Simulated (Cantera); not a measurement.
Input: 1 mol acetone, 0.2 mol H2O, 37 mol N2, at 2448.15 K and 0.110 bar.

Cantera equilibrium calculation (NASA polynomials, part measured and part estimated; ideal gas, pure solids and liquids). Candidate condensed phases: C, C6H6, C7H8, C8H18, H2O; 136 gas species. The feed counts by its element totals alone. The numbers say what is thermodynamically allowed, not how fast it happens.

Base state: N2 0.879, H2 0.0608, CO 0.0288, H 0.0148, HCN 0.0143, HNC 0.00158, C2H2 (acetylene) 0.000526, CN 0.000188 (mole fractions); condensed: C(graphite).

Q: What changes in the equilibrium state with this change: temperature from 2448.15 K to 1098 K?

A: 
```csv
species,before,after
N2,0.879,0.894
H2,0.0608,0.0772
CO,0.0288,0.0289
H,0.0148,2.07e-8
HCN,0.0143,5.69e-6
C2H2 (acetylene),0.000526,<1e-9
CN,0.000188,<1e-9
HNC,0.00158,1.61e-8
C2N2,4.97e-5,<1e-9
H2O,5.33e-9,2.26e-5
"C(graphite), mol",1.08,1.80
```

Q: What changes in the equilibrium state with this change: pressure from 0.110 bar to 83.0 bar?

A: 
| species | before | after |
|---|---|---|
| N2 | 0.879 | 0.885 |
| H2 | 0.0608 | 0.0678 |
| CO | 0.0288 | 0.0290 |
| H | 0.0148 | 0.000569 |
| HCN | 0.0143 | 0.0152 |
| CH4 | 6.65e-8 | 6.24e-5 |
| NH3 | 1.70e-8 | 1.51e-5 |
| CN | 0.000188 | 6.85e-6 |
| C(graphite), mol | 1.08 | 1.04 |
The ideal-gas law is rough above about 30 bar.
